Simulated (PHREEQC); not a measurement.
## Reverse-osmosis permeate: speciation

A made-up water analysis in mg/L, 25 °C, pH 6.73, pe 11.3:

| constituent | mg/L |
|---|---|
| Na | 3 |
| K | 0.0822 |
| Ca | 2.56 |
| Mg | 0.876 |
| Cl | 0.621 |
| S(6) as SO4 | 6.27 |
| Alkalinity as HCO3 | 11.1 |
| Li | 0.0294 |
| Ba | 0.483 |
| B | 0.000444 |
| Cd | 0.102 |

Cl is adjusted to close the charge balance.
Valence states are taken as typed.

All values are PHREEQC results (ion-association model, phreeqc.dat), not measurements.

| Property | Value |
|---|---|
| ionic strength | 0.000510 mol/kgw |

| species | molality | activity | log γ |
|---|---|---|---|
| HCO3- | 0.000182 | 0.000177 | -0.011 |
| Na+ | 0.000130 | 0.000127 | -0.011 |
| CO2 | 7.41e-5 | 7.42e-5 | 0.000 |
| SO4-2 | 6.41e-5 | 5.79e-5 | -0.044 |
| Ca+2 | 6.32e-5 | 5.70e-5 | -0.044 |
| Mg+2 | 3.55e-5 | 3.21e-5 | -0.044 |
| Cl- | 3.30e-5 | 3.22e-5 | -0.011 |

No solid was allowed to form. Examples of supersaturated solids here: Barite. Others may be too. Complexes and solids missing from the database can't appear.
